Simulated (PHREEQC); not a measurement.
Synthetic water in mg/kgw, 11 °C, pH 5.77, pe 9.7: Na 0.502; K 0.981; Ca 1.16; Mg 0.469; Cl 0.569; S(6) as SO4 4.82; Alkalinity as HCO3 1.45; Zn 0.0392; Ba 0.0791; Cd 0.389; O(0) (dissolved oxygen) 0.0969.

Valence states are taken as typed.

Equilibrium calculation in PHREEQC: ion-association model, wateq4f.dat.

Each row changes one thing in this solution. Precipitation was switched off in this run.

| case | CO2 (mol/kgw) | HCO3- (mol/kgw) | CaSO4 (mol/kgw) | MgSO4 (mol/kgw) | CdSO4 (mol/kgw) | BaSO4 (mol/kgw) | SI of Barite (BaSO4) | SI of Otavite (CdCO3) |
|---|---|---|---|---|---|---|---|---|
| as made | 0.000121 | 2.55e-5 | 2.16e-7 | 1.33e-7 | 3.89e-8 | 1.22e-8 | -0.39 | -2.71 |
| Ba from 0.0791 to 0.237 mg/kgw | 0.000121 | 2.55e-5 | 2.15e-7 | 1.33e-7 | 3.88e-8 | (withheld) | +0.09 | -2.71 |
| temperature from 11 to 40 °C at the same typed pH | 8.42e-5 | 2.55e-5 | 2.79e-7 | 2.75e-7 | 4.58e-8 | 1.21e-8 | -0.85 | -2.45 |
| all concentrations times 3 at the same typed pH | 0.000342 | 7.29e-5 | 1.72e-6 | 1.06e-6 | 3.07e-7 | 9.49e-8 | +0.50 | -1.81 |
| pH from 5.77 to 5.5 at the same alkalinity | 0.000238 | 2.70e-5 | 2.16e-7 | 1.33e-7 | 3.88e-8 | 1.22e-8 | -0.39 | -2.95 |
| Ca from 1.16 to 0.58 mg/kgw | 0.000121 | 2.55e-5 | 1.09e-7 | (withheld) | 3.93e-8 | 1.23e-8 | -0.38 | -2.70 |

Task: What belongs in the gaps?

Result: 
- Ba from 0.0791 to 0.237 mg/kgw, BaSO4 (mol/kgw): 3.65e-8
- Ca from 1.16 to 0.58 mg/kgw, MgSO4 (mol/kgw): 1.34e-7

Some of these states are supersaturated (in Barite, for instance). At this temperature some constants are extrapolated from 25 °C, and those without enthalpy data are left unchanged.
